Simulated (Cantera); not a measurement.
Predominance diagram of Al at 1525 K against the partial pressures of O2 and N2 (log10, bar). Source: NASA polynomial tables (part measured, part estimated), evaluated in Cantera. Candidates: Al(l), AlN(s), Al2O3(s). Only these pure phases compete in this equilibrium. 

```
log p(N2) \ log p(O2)
        columns: -29, -27.1, -25.1, -23.2, -21.3, -19.3, -17.4, -15.5, -13.5, -11.6, -9.7, -7.7, -5.8, -3.9, -1.9, 0
      0  A A A A A B B B B B B B B B B B
   -1.2  A A A A A B B B B B B B B B B B
   -2.4  A A A A B B B B B B B B B B B B
   -3.5  A A A A B B B B B B B B B B B B
   -4.7  A A A B B B B B B B B B B B B B
   -5.9  A A A B B B B B B B B B B B B B
   -7.1  A A A B B B B B B B B B B B B B
   -8.3  A A B B B B B B B B B B B B B B
   -9.5  A A B B B B B B B B B B B B B B
  -10.6  C B B B B B B B B B B B B B B B
  -11.8  C B B B B B B B B B B B B B B B
    -13  C B B B B B B B B B B B B B B B
```

A: AlN(s); B: Al2O3(s); C: Al(l).
